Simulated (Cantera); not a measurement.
Reactions in the system N-O-Zr

Standard-state values (1 bar) from the NASA 1993 polynomials, evaluated with Cantera. Values are per mole of reaction as written; species without (g) are pure solids or liquids, kept so even where they would boil at 1 bar. ZrN: taken at fixed stoichiometry.

4 NO2(g) + 3 Zr ⇌ 3 ZrO2(g) + 2 N2O(g)

| T (K) | ΔH° (kJ) | ΔS° (J/K) | ΔG° (kJ) | log10 K | condensed phases |
|---|---|---|---|---|---|
| 300 | -832.2 | 183.9 | -887.3 | 154.49 | Zr(α) |
| 2050 | -883.3 | 139.8 | -1170.0 | 29.81 | Zr(β) |
| 2100 | -885.5 | 138.8 | -1176.9 | 29.27 | Zr(β) |
| 2150 | -951.0 | 108.0 | -1183.1 | 28.74 | Zr(l) |
| 2200 | -954.2 | 106.5 | -1188.5 | 28.22 | Zr(l) |
| 2250 | -957.4 | 105.1 | -1193.7 | 27.71 | Zr(l) |
| 2300 | -960.6 | 103.6 | -1199.0 | 27.23 | Zr(l) |

2 ZrO2 + N2(g) ⇌ 4 O(g) + 2 ZrN

```
T (K)  ΔH° (kJ)  ΔS° (J/K)  ΔG° (kJ)  log10 K          condensed phases
-----  --------  ---------  --------  -------  ------------------------
300      2461.2      429.9    2332.2  -406.07  ZrO2(monoclinic), ZrN(s)
2050     2468.1      444.6    1556.6   -39.66  ZrO2(tetragonal), ZrN(s)
2100     2469.1      445.1    1534.3   -38.16  ZrO2(tetragonal), ZrN(s)
2150     2470.2      445.6    1512.1   -36.74  ZrO2(tetragonal), ZrN(s)
2200     2471.2      446.1    1489.8   -35.37  ZrO2(tetragonal), ZrN(s)
2250     2472.3      446.6    1467.5   -34.07  ZrO2(tetragonal), ZrN(s)
2300     2473.4      447.1    1445.1   -32.82  ZrO2(tetragonal), ZrN(s)
```
